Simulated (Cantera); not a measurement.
A Cantera script and what it prints.

```python
import numpy as np
import cantera as ct

gas_names = """
    C CN CO CO2 C2 CCN CNC C2N2 C2O C3 C3O2 C4 C4N2 C5 N NCO NO NO2 NO3 N2 N2O O O2 O3 Si SiC SiC2 SiN
    SiO SiO2 Si2 Si2C Si2N Si3
""".split()
cond_names = """
    C(gr) Si(cr) Si(L) SiC(b) SiO2(Lqz) SiO2(hqz) SiO2(L) Si2N2O(s) Si3N4(a)
""".split()


# ... load() reads the species with a 1 bar reference pressure and builds the phases ...
atoms = {
    'SiC': {'Si': 1, 'C': 1},
    'CO2': {'C': 1, 'O': 2},
    'N2': {'N': 2},
}
top_T = {'C(gr)': 4500, 'SiC(b)': 3050, 'Si2N2O(s)': 2100, 'Si3N4(a)': 2400}  # K; cautious upper limits of use, not melting points


# ... equilibrate(T, P, feed) seeds the gas with the atoms and calls Mixture.equilibrate('TP', solver="vcs", rtol=1e-11, max_steps=5000) ...
results = []
feed = {'SiC': 1, 'CO2': 0.2, 'N2': 6.1}  # mol
P = 120000  # Pa
for T in [1098, 1248, 1398, 1548, 1698, 1848, 1998]:
    mix = equilibrate(T, P, feed)
    results.append((T, P, feed, dict(zip(mix.species_names, mix.species_moles))))

top = {s: max(r[3][s] / sum(r[3][g] for g in gas_names) for r in results) for s in gas_names}
cols = sorted((s for s in top if top[s] > 0.0001), key=lambda s: -top[s])[:7]
seen = [c for c in cond_names if any(r[3].get(c, 0) > 1e-12 for r in results)]
print("log10 of partial pressures in bar; condensed amounts in mol")
print(f"{'T/K':>10s}" + "".join(f"{s[:9]:>10s}" for s in cols + seen))
for T, P, feed, n in results:
    ng = sum(n[g] for g in gas_names)
    print(f"{T:10.4g}" + "".join(f"{np.log10(max(n[s] / ng * P / 1e5, 1e-99)):10.3f}" for s in cols)
          + "".join(f"{n.get(c, 0):10.4g}" for c in seen))
```

Output:

```
log10 of partial pressures in bar; condensed amounts in mol
       T/K        N2        CO       SiO     C(gr)    SiC(b) Si2N2O(s)  Si3N4(a)
      1098     0.079    -8.215   -14.946       1.2         0       0.4   0.06667
      1248     0.079    -6.330   -11.609       1.2         0       0.4   0.06667
      1398     0.079    -4.856    -9.000       1.2         0    0.3999   0.06671
      1548     0.079    -3.672    -6.907     1.199         0     0.399   0.06733
      1698     0.078    -2.702    -5.193     1.191         0    0.3907   0.07283
      1848     0.057    -1.223    -3.420   0.05029    0.8338   0.08209         0
      1998     0.055    -1.215    -2.318         0    0.8752   0.04956         0
```

Cantera equilibrium calculation (NASA polynomials, part measured and part estimated; ideal gas, pure solids and liquids). N2 is the only nitrogen source here; it is nearly inert below about 1500 K, so the nitride shown seldom forms there in practice. Mutual solubility and eutectic melting of coexisting phases are not modelled.
